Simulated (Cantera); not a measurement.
An adiabatic, constant-volume homogeneous reactor starts with CH3OH : O2 : N2 : H2O = 1 : 0.75 : 2.82 : 0.41 (molar parts), equivalence ratio 2.0, at 1625 K and 100000 Pa. Integrator tolerance rtol = 1e-08.

Computed with Cantera and GRI-Mech 3.0 (53 species, 325 reactions). GRI-Mech 3.0 was tuned for natural gas; its chemistry of methanol as a main component is partial and can be far from experiment.

Question: What does this change do: initial temperature 1625 to 1548 K?

Answer: 
```json
[
 {"quantity": "time of steepest temperature rise", "before": "43.6 µs", "after": "84.1 µs"},
 {"quantity": "temperature at 0.500 s", "before": "2792 K", "after": "2757 K"},
 {"quantity": "equilibrium temperature", "before": "2792 K", "after": "2757 K"},
 {"quantity": "x(CH3OH) at 0.500 s", "before": "<1e-12 (gas-phase equilibrium <1e-12)", "after": "<1e-12 (gas-phase equilibrium <1e-12)"},
 {"quantity": "x(O2) at 0.500 s", "before": "0.000935 (gas-phase equilibrium 0.000935)", "after": "0.000699 (gas-phase equilibrium 0.000699)"},
 {"quantity": "x(H2O) at 0.500 s", "before": "0.248 (gas-phase equilibrium 0.248)", "after": "0.251 (gas-phase equilibrium 0.251)"},
 {"quantity": "x(CH2CO) at 0.500 s", "before": "<1e-12 (gas-phase equilibrium <1e-12)", "after": "<1e-12 (gas-phase equilibrium <1e-12)"},
 {"quantity": "x(C2H6) at 0.500 s", "before": "<1e-12 (gas-phase equilibrium <1e-12)", "after": "<1e-12 (gas-phase equilibrium <1e-12)"},
 {"quantity": "x(HCO) at 0.500 s", "before": "4.71e-7 (gas-phase equilibrium 4.71e-7)", "after": "4.40e-7 (gas-phase equilibrium 4.40e-7)"},
 {"quantity": "x(H2O2) at 0.500 s", "before": "1.39e-7 (gas-phase equilibrium 1.39e-7)", "after": "1.16e-7 (gas-phase equilibrium 1.16e-7)"}
]
```

Question: What does this change do: pressure from 100000 Pa to 2100000 Pa?

Answer: 
| quantity | before | after |
|---|---|---|
| time of steepest temperature rise | 43.6 µs | 3.43 µs |
| temperature at 0.500 s | 2792 K | 2951 K |
| equilibrium temperature | 2792 K | 2951 K |
| x(CH3OH) at 0.500 s | <1e-12 (gas-phase equilibrium <1e-12) | 3.09e-11 (gas-phase equilibrium 3.20e-11) |
| x(O2) at 0.500 s | 0.000935 (gas-phase equilibrium 0.000935) | 0.000150 (gas-phase equilibrium 0.000150) |
| x(H2O) at 0.500 s | 0.248 (gas-phase equilibrium 0.248) | 0.261 (gas-phase equilibrium 0.261) |
| x(CH2CO) at 0.500 s | <1e-12 (gas-phase equilibrium <1e-12) | 8.49e-12 (gas-phase equilibrium 9.28e-12) |
| x(C2H6) at 0.500 s | <1e-12 (gas-phase equilibrium <1e-12) | <1e-12 (gas-phase equilibrium <1e-12) |
| x(HCO) at 0.500 s | 4.71e-7 (gas-phase equilibrium 4.71e-7) | 3.19e-6 (gas-phase equilibrium 3.19e-6) |
| x(H2O2) at 0.500 s | 1.39e-7 (gas-phase equilibrium 1.39e-7) | 3.57e-7 (gas-phase equilibrium 3.57e-7) |
The pressure lies above the range GRI-Mech 3.0 was tuned for (to about 10 atm).
